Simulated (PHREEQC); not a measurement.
PHREEQC input (ion-association model, phreeqc.dat):

```
SOLUTION 1
  temp 71
  units mg/L
  pH 3.14
  pe 10.2
  Na 128
  K 94.9
  Ca 181
  Mg 38.4
  Cl 166
  S(6) 1160 as SO4
  Cu(2) 0.204
  Zn 1.5
  Mn(2) 0.491
  Li 0.915
  Al 0.141
  Fe(3) 172
END
```

Output (species under 1e-10 mol/kgw left out):

```
Initial solution 1.

-----------------------------Solution composition------------------------------

	Elements           Molality       Moles

	Al                5.236e-06   5.236e-06
	Ca                4.525e-03   4.525e-03
	Cl                4.691e-03   4.691e-03
	Cu(2)             3.217e-06   3.217e-06
	Fe(3)             3.086e-03   3.086e-03
	K                 2.432e-03   2.432e-03
	Li                1.321e-04   1.321e-04
	Mg                1.583e-03   1.583e-03
	Mn(2)             8.955e-06   8.955e-06
	Na                5.579e-03   5.579e-03
	S(6)              1.210e-02   1.210e-02
	Zn                2.299e-05   2.299e-05

----------------------------Description of solution----------------------------

                                       pH  =   3.140
                                       pe  =  10.200
    Specific Conductance (µS/cm,  71°C)  = 5205
                        Density (g/cm³)  =   0.97893
                               Volume (L)  =   1.02358
                        Activity of water  =   0.999
                 Ionic strength (mol/kgw)  =   3.405e-02
                       Mass of water (kg)  =   1.000e+00
                 Total alkalinity (eq/kg)  =  -4.451e-03
                       Temperature (°C)  =  71.00
                  Electrical balance (eq)  =  -9.090e-04
 Percent error, 100*(Cat-|An|)/(Cat+|An|)  =  -2.15
                               Iterations  =   8
                                  Total H  = 1.110179e+02
                                  Total O  = 5.555821e+01

----------------------------Distribution of species----------------------------

                                               Log       Log       Log    mole V
   Species          Molality    Activity  Molality  Activity     Gamma  cm³/mol

   H+              8.437e-04   7.244e-04    -3.074    -3.140    -0.066      0.00
   OH-             2.845e-10   2.340e-10    -9.546    -9.631    -0.085     -4.02
   H2O             5.551e+01   9.995e-01     1.744    -0.000     0.000     18.44
Al            5.236e-06
   AlSO4+          3.943e-06   3.274e-06    -5.404    -5.485    -0.081     (0)
   Al+3            6.490e-07   1.646e-07    -6.188    -6.784    -0.596    -44.81
   Al(SO4)2-       5.631e-07   4.676e-07    -6.249    -6.330    -0.081     (0)
   AlOH+2          7.068e-08   3.468e-08    -7.151    -7.460    -0.309    -29.22
   Al(OH)2+        9.655e-09   8.080e-09    -8.015    -8.093    -0.077     (0)
   AlHSO4+2        8.443e-10   3.988e-10    -9.074    -9.399    -0.326     (0)
Ca            4.525e-03
   Ca+2            3.134e-03   1.537e-03    -2.504    -2.813    -0.309    -17.98
   CaSO4           1.372e-03   1.383e-03    -2.863    -2.859     0.003      8.54
   CaHSO4+         1.873e-05   1.553e-05    -4.727    -4.809    -0.081     (0)
Cl            4.691e-03
   Cl-             4.686e-03   3.865e-03    -2.329    -2.413    -0.084     17.94
   FeCl+2          4.626e-06   2.240e-06    -5.335    -5.650    -0.315     (0)
   ZnCl+           4.959e-07   4.099e-07    -6.305    -6.387    -0.083     13.21
   CuCl+           9.223e-08   7.624e-08    -7.035    -7.118    -0.083     -6.29
   MnCl+           4.922e-08   4.106e-08    -7.308    -7.387    -0.079      1.25
   FeCl2+          1.310e-08   1.093e-08    -7.883    -7.961    -0.079     (0)
   ZnCl2           1.932e-09   1.947e-09    -8.714    -8.711     0.003     47.80
   CuCl2           2.416e-10   2.435e-10    -9.617    -9.614     0.003     63.14
Cu(2)         3.217e-06
   Cu+2            2.081e-06   1.041e-06    -5.682    -5.982    -0.301    -27.28
   CuSO4           1.043e-06   1.051e-06    -5.982    -5.978     0.003     16.54
   CuCl+           9.223e-08   7.624e-08    -7.035    -7.118    -0.083     -6.29
   CuCl2           2.416e-10   2.435e-10    -9.617    -9.614     0.003     63.14
Fe(3)         3.086e-03
   Fe(OH)2+        1.249e-03   1.045e-03    -2.903    -2.981    -0.077     (0)
   FeOH+2          1.043e-03   5.047e-04    -2.982    -3.297    -0.315     (0)
   FeSO4+          6.466e-04   5.394e-04    -3.189    -3.268    -0.079     (0)
   Fe(SO4)2-       6.243e-05   5.175e-05    -4.205    -4.286    -0.081     (0)
   Fe2(OH)2+4      2.652e-05   1.321e-06    -4.576    -5.879    -1.303     (0)
   Fe+3            2.139e-05   5.424e-06    -4.670    -5.266    -0.596     (0)
   FeCl+2          4.626e-06   2.240e-06    -5.335    -5.650    -0.315     (0)
   FeHSO4+2        2.914e-06   1.377e-06    -5.535    -5.861    -0.326     (0)
   Fe(OH)3         1.047e-06   1.055e-06    -5.980    -5.977     0.003     (0)
   Fe3(OH)4+5      7.920e-07   7.297e-09    -6.101    -8.137    -2.036     (0)
   FeCl2+          1.310e-08   1.093e-08    -7.883    -7.961    -0.079     (0)
K             2.432e-03
   K+              2.311e-03   1.904e-03    -2.636    -2.720    -0.084     10.03
   KSO4-           1.202e-04   1.006e-04    -3.920    -3.997    -0.077     34.30
Li            1.321e-04
   Li+             1.300e-04   1.093e-04    -3.886    -3.961    -0.075     -2.21
   LiSO4-          2.147e-06   1.791e-06    -5.668    -5.747    -0.079     (0)
Mg            1.583e-03
   MgSO4           8.693e-04   8.761e-04    -3.061    -3.057     0.003      6.88
   Mg+2            7.133e-04   3.567e-04    -3.147    -3.448    -0.301    -23.05
Mn(2)         8.955e-06
   Mn+2            5.212e-06   2.607e-06    -5.283    -5.584    -0.301    -19.49
   MnSO4           3.693e-06   3.722e-06    -5.433    -5.429     0.003     10.28
   MnCl+           4.922e-08   4.106e-08    -7.308    -7.387    -0.079      1.25
Na            5.579e-03
   Na+             5.447e-03   4.535e-03    -2.264    -2.343    -0.080      0.15
   NaSO4-          1.313e-04   1.099e-04    -3.882    -3.959    -0.077     11.77
S(6)          1.210e-02
   SO4-2           7.778e-03   3.754e-03    -2.109    -2.426    -0.316     16.46
   CaSO4           1.372e-03   1.383e-03    -2.863    -2.859     0.003      8.54
   HSO4-           1.014e-03   8.404e-04    -2.994    -3.076    -0.081     41.59
   MgSO4           8.693e-04   8.761e-04    -3.061    -3.057     0.003      6.88
   FeSO4+          6.466e-04   5.394e-04    -3.189    -3.268    -0.079     (0)
   NaSO4-          1.313e-04   1.099e-04    -3.882    -3.959    -0.077     11.77
   KSO4-           1.202e-04   1.006e-04    -3.920    -3.997    -0.077     34.30
   Fe(SO4)2-       6.243e-05   5.175e-05    -4.205    -4.286    -0.081     (0)
   CaHSO4+         1.873e-05   1.553e-05    -4.727    -4.809    -0.081     (0)
   ZnSO4           8.066e-06   8.129e-06    -5.093    -5.090     0.003     17.27
   AlSO4+          3.943e-06   3.274e-06    -5.404    -5.485    -0.081     (0)
   MnSO4           3.693e-06   3.722e-06    -5.433    -5.429     0.003     10.28
   FeHSO4+2        2.914e-06   1.377e-06    -5.535    -5.861    -0.326     (0)
   LiSO4-          2.147e-06   1.791e-06    -5.668    -5.747    -0.079     (0)
   CuSO4           1.043e-06   1.051e-06    -5.982    -5.978     0.003     16.54
   Al(SO4)2-       5.631e-07   4.676e-07    -6.249    -6.330    -0.081     (0)
   Zn(SO4)2-2      3.863e-07   1.825e-07    -6.413    -6.739    -0.326     11.02
   AlHSO4+2        8.443e-10   3.988e-10    -9.074    -9.399    -0.326     (0)
Zn            2.299e-05
   Zn+2            1.404e-05   6.797e-06    -4.853    -5.168    -0.315    -27.49
   ZnSO4           8.066e-06   8.129e-06    -5.093    -5.090     0.003     17.27
   ZnCl+           4.959e-07   4.099e-07    -6.305    -6.387    -0.083     13.21
   Zn(SO4)2-2      3.863e-07   1.825e-07    -6.413    -6.739    -0.326     11.02
   ZnCl2           1.932e-09   1.947e-09    -8.714    -8.711     0.003     47.80
   ZnOH+           2.549e-10   2.113e-10    -9.594    -9.675    -0.081     (0)

------------------------------Saturation indices-------------------------------

  Phase               SI** log IAP   log K(344 K,   1 atm)

  Al(OH)3(a)       -5.57      2.64    8.20  Al(OH)3
  Alunite          -2.76     -9.08   -6.32  KAl3(SO4)2(OH)6
  Fe(OH)3(a)       -0.74      4.15    4.89  Fe(OH)3
  Gibbsite         -3.24      2.64    5.88  Al(OH)3
  Goethite          6.57      4.15   -2.42  FeOOH
  Gypsum           -0.54     -5.24   -4.70  CaSO4:2H2O
  H2(g)           -26.87    -30.00   -3.14  H2
  H2O(g)           -0.50     -0.00    0.50  H2O
  Halite           -6.36     -4.76    1.60  NaCl
  Hausmannite     -22.40     28.77   51.17  Mn3O4
  Hematite         15.34      8.31   -7.03  Fe2O3
  Jarosite-K        7.74     -4.53  -12.27  KFe3(SO4)2(OH)6
  Manganite       -11.30     14.04   25.34  MnOOH
  O2(g)           -16.42    -19.51   -3.09  O2
  Pyrochroite     -14.50      0.70   15.20  Mn(OH)2
  Pyrolusite       -7.63     27.38   35.00  MnO2:H2O
  Sylvite          -6.23     -5.13    1.10  KCl
  Zn(OH)2(e)      -10.39      1.11   11.50  Zn(OH)2

**For a gas, SI = log10(fugacity). Fugacity = pressure * phi / 1 atm.
  For ideal gases, phi = 1.
```

This is a speciation only: nothing precipitates in the calculation. The solution is supersaturated, for example in Jarosite-K, Hematite (slow to form), so a real one may precipitate; this is no full list. Away from 25 °C the constants follow the database's enthalpies or fits; those with neither stay at their 25 °C values. Rows of some solids may be left out of the saturation table. The printed conductance leaves out ions that have no diffusion coefficient in the database. Solids whose constants lack an enthalpy keep their 25 °C log K in the table.
